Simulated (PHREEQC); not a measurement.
Part of a PHREEQC output (ion-association model, wateq4f.dat) (species under 1e-09 mol/kgw left out):

```
Initial solution 1.

-----------------------------Solution composition------------------------------

	Elements           Molality       Moles

	B                 1.120e-04   1.120e-04
	Cl                2.700e-02   2.700e-02
	Li                2.700e-02   2.700e-02
	Na                5.600e-05   5.600e-05
	S(6)              2.000e-01   2.000e-01

----------------------------Description of solution----------------------------

                                       pH  =   0.756      Charge balance
                                       pe  =   4.000
                        Activity of water  =   0.992
                 Ionic strength (mol/kgw)  =   2.735e-01
                       Mass of water (kg)  =   1.000e+00
                 Total alkalinity (eq/kg)  =  -3.999e-01
                       Temperature (°C)  =  34.00
                  Electrical balance (eq)  =  -1.112e-12
 Percent error, 100*(Cat-|An|)/(Cat+|An|)  =  -0.00
                               Iterations  =   9
                                  Total H  = 1.114127e+02
                                  Total O  = 5.630655e+01

----------------------------Distribution of species----------------------------

                                               Log       Log       Log    mole V
   Species          Molality    Activity  Molality  Activity     Gamma  cm³/mol

   H+              2.239e-01   1.753e-01    -0.650    -0.756    -0.106      0.00
   H2O             5.551e+01   9.919e-01     1.744    -0.004     0.000     18.12
B             1.120e-04
   H3BO3           1.120e-04   1.193e-04    -3.951    -3.923     0.027     (0)
Cl            2.700e-02
   Cl-             2.700e-02   1.847e-02    -1.569    -1.734    -0.165     (0)
Li            2.700e-02
   Li+             2.630e-02   1.935e-02    -1.580    -1.713    -0.133     (0)
   LiSO4-          7.006e-04   5.012e-04    -3.155    -3.300    -0.145     (0)
Na            5.600e-05
   Na+             5.429e-05   3.935e-05    -4.265    -4.405    -0.140     (0)
   NaSO4-          1.708e-06   1.236e-06    -5.768    -5.908    -0.140     (0)
S(6)          2.000e-01
   HSO4-           1.761e-01   1.239e-01    -0.754    -0.907    -0.153     (0)
   SO4-2           2.323e-02   5.932e-03    -1.634    -2.227    -0.593     (0)
   LiSO4-          7.006e-04   5.012e-04    -3.155    -3.300    -0.145     (0)
   NaSO4-          1.708e-06   1.236e-06    -5.768    -5.908    -0.140     (0)

------------------------------Saturation indices-------------------------------

  Phase               SI** log IAP   log K(307 K,   1 atm)

  H2(g)            -9.51    -12.70   -3.19  H2
  H2O(g)           -1.29     -0.00    1.28  H2O
  Halite           -7.74     -6.14    1.60  NaCl
  Mirabilite      -10.37    -11.07   -0.71  Na2SO4:10H2O
  O2(g)           -61.22    -64.17   -2.95  O2
  Thenardite      -10.85    -11.04   -0.19  Na2SO4

**For a gas, SI = log10(fugacity). Fugacity = pressure * phi / 1 atm.
  For ideal gases, phi = 1.
```

Question: What share of the Na does its main species hold, and what mean charge does dissolved Na carry?

Answer: Na+ holds 97 % of the Na; over all its species the charge per Na is 0.94.

Precipitation was switched off in this run. Species that the database lacks are ignored. Rows of some solids may be left out of the saturation table. The pe isn't typed and stays at its default of 4, so the indices of metals, sulfur and redox gases mean little. Solids whose constants lack an enthalpy keep their 25 °C log K in the table.
